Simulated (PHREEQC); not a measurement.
PHREEQC input (ion-association model, phreeqc.dat):

```
SOLUTION 1
  temp 20
  units mmol/kgw
  pH 7 charge
  S(-2) 1.2
  N(-3) 1.2
END
```

Output (species under 1e-10 mol/kgw left out):

```
Initial solution 1.

-----------------------------Solution composition------------------------------

	Elements           Molality       Moles

	N(-3)             1.200e-03   1.200e-03
	S(-2)             1.200e-03   1.200e-03

----------------------------Description of solution----------------------------

                                       pH  =   8.201      Charge balance
                                       pe  =   4.000
    Specific Conductance (µS/cm,  20°C)  = 136
                        Density (g/cm³)  =   0.99822
                               Volume (L)  =   1.00185
                        Activity of water  =   1.000
                 Ionic strength (mol/kgw)  =   1.131e-03
                       Mass of water (kg)  =   1.000e+00
                 Total alkalinity (eq/kg)  =   1.200e-03
                       Temperature (°C)  =  20.00
                  Electrical balance (eq)  =  -8.643e-13
 Percent error, 100*(Cat-|An|)/(Cat+|An|)  =  -0.00
                               Iterations  =   5
                                  Total H  = 1.110184e+02
                                  Total O  = 5.550622e+01

----------------------------Distribution of species----------------------------

                                               Log       Log       Log    mole V
   Species          Molality    Activity  Molality  Activity     Gamma  cm³/mol

   OH-             1.130e-06   1.089e-06    -5.947    -5.963    -0.016     -4.33
   H+              6.517e-09   6.289e-09    -8.186    -8.201    -0.015      0.00
   H2O             5.551e+01   1.000e+00     1.744    -0.000     0.000     18.05
N(-3)         1.200e-03
   NH4+            1.131e-03   1.089e-03    -2.946    -2.963    -0.017     17.80
   NH3             6.886e-05   6.888e-05    -4.162    -4.162     0.000     24.19
S(-2)         1.200e-03
   HS-             1.130e-03   1.088e-03    -2.947    -2.963    -0.016     20.35
   H2S             7.000e-05   7.002e-05    -4.155    -4.155     0.000     37.14
   S-2             1.711e-08   1.475e-08    -7.767    -7.831    -0.064     (0)

------------------------------Saturation indices-------------------------------

  Phase               SI** log IAP   log K(293 K,   1 atm)

  H2(g)           -24.44    -27.53   -3.09  H2
  H2O(g)           -1.63     -0.00    1.63  H2O
  H2S(g)           -3.16    -11.16   -8.00  H2S
  NH3(g)           -6.06     -4.16    1.90  NH3
  O2(g)           -36.11    -38.96   -2.85  O2
  Sulfur           15.25     20.25    5.00  S

**For a gas, SI = log10(fugacity). Fugacity = pressure * phi / 1 atm.
  For ideal gases, phi = 1.
```

This is a speciation only: nothing precipitates in the calculation. Rows of some solids may be left out of the saturation table. The pe isn't typed and stays at its default of 4, so the indices of metals, sulfur and redox gases mean little.
